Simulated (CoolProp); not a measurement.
The fluid at 332.61 K and 0.42 MPa expands adiabatically to 0.0438 MPa with isentropic efficiency 0.7. The same conditions are run with several fluids, on thermodynamics alone (safety and materials aside).

Computed with CoolProp (reference Helmholtz-energy equation of state of each fluid (R404A: Lemmon 2003; sulfur dioxide: Gao 2016; propane: Lemmon 2009; CF3OCH3 (HFE-143m): Akasaka 2012; R507A: Lemmon 2003)). Blends and air are pseudo-pure fits.

```
fluid               work (kJ/kg)  final temperature (K)                       final phase  final density (kg/m³)
------------------  ------------  ---------------------  --------------------------------  ---------------------
R404A                       39.0                      …                               gas                   1.83
sulfur dioxide                 …                  245.8  two-phase, vapour fraction 0.986                   1.41
propane                     85.0                      …                               gas                      …
CF3OCH3 (HFE-143m)             …                      …                               gas                   1.87
R507A                       38.6                  284.1                               gas                   1.85
```

### Question
Some entries are withheld; supply them.

### Answer

- R404A, final temperature (K): 283.7
- sulfur dioxide, work (kJ/kg): 53.8
- propane, final temperature (K): 277.6
- propane, final density (kg/m³): 0.844
- CF3OCH3 (HFE-143m), work (kJ/kg): 37.9
- CF3OCH3 (HFE-143m), final temperature (K): 285.6
